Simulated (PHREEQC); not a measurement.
Part of a PHREEQC output (ion-association model, wateq4f.dat) (species under 1e-09 mol/kgw left out):

```
Initial solution 1.

-----------------------------Solution composition------------------------------

	Elements           Molality       Moles

	P                 1.100e-03   1.100e-03

----------------------------Description of solution----------------------------

                                       pH  =   3.028      Charge balance
                                       pe  =   4.000
                        Activity of water  =   1.000
                 Ionic strength (mol/kgw)  =   9.706e-04
                       Mass of water (kg)  =   1.000e+00
                 Total alkalinity (eq/kg)  =  -1.100e-03
                       Temperature (°C)  =  25.00
                  Electrical balance (eq)  =   1.276e-18
 Percent error, 100*(Cat-|An|)/(Cat+|An|)  =   0.00
                               Iterations  =   8
                                  Total H  = 1.110157e+02
                                  Total O  = 5.551062e+01

----------------------------Distribution of species----------------------------

                                               Log       Log       Log    mole V
   Species          Molality    Activity  Molality  Activity     Gamma  cm³/mol

   H+              9.706e-04   9.386e-04    -3.013    -3.028    -0.015      0.00
   H2O             5.551e+01   1.000e+00     1.744    -0.000     0.000     18.07
P             1.100e-03
   H2PO4-          9.704e-04   9.374e-04    -3.013    -3.028    -0.015     (0)
   H3PO4           1.295e-04   1.295e-04    -3.888    -3.888     0.000     (0)
   HPO4-2          7.127e-08   6.201e-08    -7.147    -7.208    -0.060     (0)

------------------------------Saturation indices-------------------------------

  Phase               SI** log IAP   log K(298 K,   1 atm)

  H2(g)           -14.06    -17.21   -3.15  H2
  H2O(g)           -1.51     -0.00    1.51  H2O
  O2(g)           -55.08    -57.97   -2.89  O2

**For a gas, SI = log10(fugacity). Fugacity = pressure * phi / 1 atm.
  For ideal gases, phi = 1.
```

### Question
What share of the P does its main species hold, and what mean charge does dissolved P carry?

### Answer
H2PO4- holds 88 % of the P; over all its species the charge per P is -0.88.

Precipitation was switched off in this run. Species that the database lacks are ignored. H3PO4, which wateq4f.dat lacks, is added to it with the constant of phreeqc.dat. Rows of some solids may be left out of the saturation table. The pe isn't typed and stays at its default of 4, so the indices of metals, sulfur and redox gases mean little.
